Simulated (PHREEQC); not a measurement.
Part of a PHREEQC output (ion-association model, wateq4f.dat) (species under 1e-09 mol/kgw left out):

```
Initial solution 1.

-----------------------------Solution composition------------------------------

	Elements           Molality       Moles

	Cl                1.100e-01   1.100e-01
	K                 2.900e-03   2.900e-03
	P                 2.900e-03   2.900e-03

----------------------------Description of solution----------------------------

                                       pH  =   1.058      Charge balance
                                       pe  =   4.000
                        Activity of water  =   0.996
                 Ionic strength (mol/kgw)  =   1.102e-01
                       Mass of water (kg)  =   1.000e+00
                 Total alkalinity (eq/kg)  =  -1.100e-01
                       Temperature (°C)  =  45.00
                  Electrical balance (eq)  =  -1.904e-14
 Percent error, 100*(Cat-|An|)/(Cat+|An|)  =  -0.00
                               Iterations  =  11
                                  Total H  = 1.111282e+02
                                  Total O  = 5.551782e+01

----------------------------Distribution of species----------------------------

                                               Log       Log       Log    mole V
   Species          Molality    Activity  Molality  Activity     Gamma  cm³/mol

   H+              1.073e-01   8.759e-02    -0.969    -1.058    -0.088      0.00
   H2O             5.551e+01   9.962e-01     1.744    -0.002     0.000     18.19
Cl            1.100e-01
   Cl-             1.100e-01   8.246e-02    -0.959    -1.084    -0.125     (0)
K             2.900e-03
   K+              2.900e-03   2.174e-03    -2.538    -2.663    -0.125     (0)
P             2.900e-03
   H3PO4           2.680e-03   2.749e-03    -2.572    -2.561     0.011     (0)
   H2PO4-          2.197e-04   1.705e-04    -3.658    -3.768    -0.110     (0)

------------------------------Saturation indices-------------------------------

  Phase               SI** log IAP   log K(318 K,   1 atm)

  H2(g)           -10.12    -13.35   -3.23  H2
  H2O(g)           -1.03     -0.00    1.03  H2O
  O2(g)           -56.63    -59.64   -3.01  O2

**For a gas, SI = log10(fugacity). Fugacity = pressure * phi / 1 atm.
  For ideal gases, phi = 1.
```

Q: What share of the P does its main species hold, and what mean charge does dissolved P carry?

A: H3PO4 holds 92 % of the P; over all its species the charge per P is -0.08.

This is a speciation only: nothing precipitates in the calculation. H3PO4, which wateq4f.dat lacks, is added to it with the constant of phreeqc.dat. Away from 25 °C the constants follow the database's enthalpies or fits; those with neither stay at their 25 °C values. Rows of some solids may be left out of the saturation table. The pe isn't typed and stays at its default of 4, so the indices of metals, sulfur and redox gases mean little. Solids whose constants lack an enthalpy keep their 25 °C log K in the table.
